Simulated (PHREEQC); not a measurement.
Part of a PHREEQC output (ion-association model, phreeqc.dat) (species under 1e-09 mol/kgw left out):

```
Initial solution 1.

-----------------------------Solution composition------------------------------

	Elements           Molality       Moles

	C(4)              3.824e-02   3.824e-02  Equilibrium with CO2(g)
	K                 4.700e-01   4.700e-01
	S(6)              2.100e-01   2.100e-01

----------------------------Description of solution----------------------------

                                       pH  =   9.485      Charge balance
                                       pe  =   4.000
    Specific Conductance (µS/cm,  25°C)  = 34595
                        Density (g/cm³)  =   1.02819
                               Volume (L)  =   1.01233
                        Activity of water  =   0.989
                 Ionic strength (mol/kgw)  =   5.491e-01
                       Mass of water (kg)  =   1.000e+00
                 Total alkalinity (eq/kg)  =   5.000e-02
                       Total CO2 (mol/kg)  =   3.824e-02
                       Temperature (°C)  =  25.00
                  Electrical balance (eq)  =  -1.373e-10
 Percent error, 100*(Cat-|An|)/(Cat+|An|)  =  -0.00
                               Iterations  =   8
                                  Total H  = 1.110390e+02
                                  Total O  = 5.646097e+01

----------------------------Distribution of species----------------------------

                                               Log       Log       Log    mole V
   Species          Molality    Activity  Molality  Activity     Gamma  cm³/mol

   OH-             4.890e-05   3.057e-05    -4.311    -4.515    -0.204     -2.84
   H2O             5.551e+01   9.890e-01     1.744    -0.005     0.000     18.07
C(4)          3.824e-02
   HCO3-           2.650e-02   1.820e-02    -1.577    -1.740    -0.163     26.62
   CO3-2           1.172e-02   2.606e-03    -1.931    -2.584    -0.653     -2.33
   CO2             1.194e-05   1.355e-05    -4.923    -4.868     0.055     34.43
K             4.700e-01
   K+              3.987e-01   2.540e-01    -0.399    -0.595    -0.196      9.59
   KSO4-           7.130e-02   4.895e-02    -1.147    -1.310    -0.163     34.77
S(6)          2.100e-01
   SO4-2           1.387e-01   2.743e-02    -0.858    -1.562    -0.704     17.19
   KSO4-           7.130e-02   4.895e-02    -1.147    -1.310    -0.163     34.77
   HSO4-           1.187e-09   8.734e-10    -8.926    -9.059    -0.133     40.90

------------------------------Saturation indices-------------------------------

  Phase               SI** log IAP   log K(298 K,   1 atm)

  CO2(g)           -3.40     -4.87   -1.47  CO2	 Pressure   0.0 atm, phi 1.000
  H2(g)           -27.02    -30.12   -3.10  H2
  H2O(g)           -1.51     -0.00    1.50  H2O
  O2(g)           -29.26    -32.15   -2.89  O2

**For a gas, SI = log10(fugacity). Fugacity = pressure * phi / 1 atm.
  For ideal gases, phi = 1.
```

### Question
What share of the S does its main species hold, and what mean charge does dissolved S carry?

### Answer
SO4-2 holds 66 % of the S; over all its species the charge per S is -1.66.

This is a speciation only: nothing precipitates in the calculation. Rows of some solids may be left out of the saturation table. The pe isn't typed and stays at its default of 4, so the indices of metals, sulfur and redox gases mean little.
